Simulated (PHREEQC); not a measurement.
PHREEQC input (ion-association model, wateq4f.dat):

```
SOLUTION 1
  temp 20
  units mmol/kgw
  pH 7 charge
  S(6) 31.6
  Cu(2) 4.6
  N(5) 0.5
  Na 54
END
```

Output:

```
Initial solution 1.

-----------------------------Solution composition------------------------------

	Elements           Molality       Moles

	Cu(2)             4.600e-03   4.600e-03
	N(5)              5.000e-04   5.000e-04
	Na                5.400e-02   5.400e-02
	S(6)              3.160e-02   3.160e-02

----------------------------Description of solution----------------------------

                                       pH  =   3.675      Charge balance
                                       pe  =   4.000
                        Activity of water  =   0.999
                 Ionic strength (mol/kgw)  =   8.572e-02
                       Mass of water (kg)  =   1.000e+00
                 Total alkalinity (eq/kg)  =  -5.000e-04
                       Temperature (°C)  =  20.00
                  Electrical balance (eq)  =   1.223e-12
 Percent error, 100*(Cat-|An|)/(Cat+|An|)  =   0.00
                               Iterations  =   8
                                  Total H  = 1.110129e+02
                                  Total O  = 5.563412e+01

----------------------------Distribution of species----------------------------

                                               Log       Log       Log    mole V
   Species          Molality    Activity  Molality  Activity     Gamma  cm³/mol

   H+              2.538e-04   2.113e-04    -3.596    -3.675    -0.079      0.00
   OH-             4.140e-11   3.208e-11   -10.383   -10.494    -0.111     (0)
   H2O             5.551e+01   9.985e-01     1.744    -0.001     0.000     18.05
Cu(2)         4.600e-03
   Cu+2            2.480e-03   1.044e-03    -2.606    -2.981    -0.376     (0)
   CuSO4           2.120e-03   2.162e-03    -2.674    -2.665     0.009     (0)
   CuOH+           6.308e-08   4.931e-08    -7.200    -7.307    -0.107     (0)
   Cu2(OH)2+2      1.636e-09   6.420e-10    -8.786    -9.192    -0.406     (0)
   Cu(OH)2         4.772e-10   4.867e-10    -9.321    -9.313     0.009     (0)
   Cu(OH)3-        1.751e-19   1.386e-19   -18.757   -18.858    -0.102     (0)
   Cu(OH)4-2       3.328e-28   1.306e-28   -27.478   -27.884    -0.406     (0)
H(0)          6.523e-19
   H2              3.261e-19   3.326e-19   -18.487   -18.478     0.009     (0)
N(5)          5.000e-04
   NO3-            5.000e-04   3.837e-04    -3.301    -3.416    -0.115     (0)
Na            5.400e-02
   Na+             5.140e-02   4.077e-02    -1.289    -1.390    -0.101     (0)
   NaSO4-          2.603e-03   2.080e-03    -2.584    -2.682    -0.098     (0)
O(0)          0.000e+00
   O2              0.000e+00   0.000e+00   -57.075   -57.066     0.009     (0)
S(6)          3.160e-02
   SO4-2           2.663e-02   1.051e-02    -1.575    -1.978    -0.404     (0)
   NaSO4-          2.603e-03   2.080e-03    -2.584    -2.682    -0.098     (0)
   CuSO4           2.120e-03   2.162e-03    -2.674    -2.665     0.009     (0)
   HSO4-           2.463e-04   1.941e-04    -3.609    -3.712    -0.103     (0)

------------------------------Saturation indices-------------------------------

  Phase               SI** log IAP   log K(293 K,   1 atm)

  Antlerite        -4.52      3.77    8.29  Cu3(OH)4SO4
  Brochantite      -7.20      8.14   15.34  Cu4(OH)6SO4
  Chalcanthite     -2.31     -4.96   -2.66  CuSO4:5H2O
  Cu(OH)2          -4.46      4.37    8.83  Cu(OH)2
  Cu2(OH)3NO3      -7.81      1.64    9.46  Cu2(OH)3NO3
  CuOCuSO4        -12.57     -0.59   11.97  CuO:CuSO4
  CuSO4            -8.20     -4.96    3.24  CuSO4
  H2(g)           -15.35    -18.48   -3.13  H2
  H2O(g)           -1.64     -0.00    1.64  H2O
  Langite          -9.14      8.14   17.29  Cu4(OH)6SO4:H2O
  Mirabilite       -3.41     -4.76   -1.35  Na2SO4:10H2O
  O2(g)           -54.21    -57.07   -2.85  O2
  Tenorite         -3.44      4.37    7.81  CuO
  Thenardite       -4.59     -4.76   -0.17  Na2SO4

**For a gas, SI = log10(fugacity). Fugacity = pressure * phi / 1 atm.
  For ideal gases, phi = 1.
```

No solid was allowed to form. Rows of some solids may be left out of the saturation table. The pe isn't typed and stays at its default of 4, so the indices of metals, sulfur and redox gases mean little.
